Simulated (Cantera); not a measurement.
A perfectly stirred reactor is fed with 44.6 % CH4, 29.9 % CO2, 25.4 % H2, 0.156 % N2, at 2.00 bar; it is held at 1598 K, and followed from long to short residence time.

Model: GRI-Mech 3.0 (53 species, 325 reactions), integrated in Cantera.

One state of this run: x CH4 = 0.371; x CO2 = 0.257; x H2 = 0.289; x H2O2 = <1e-12; x O = 2.53e-12. x: mole fraction; the columns are a selection and need not sum to one.

### Question
Which value of τ (s) does it belong to?
(A) 0.012
(B) 0.093
(C) 0.0015
(D) 0.26

### Answer
A, 0.012
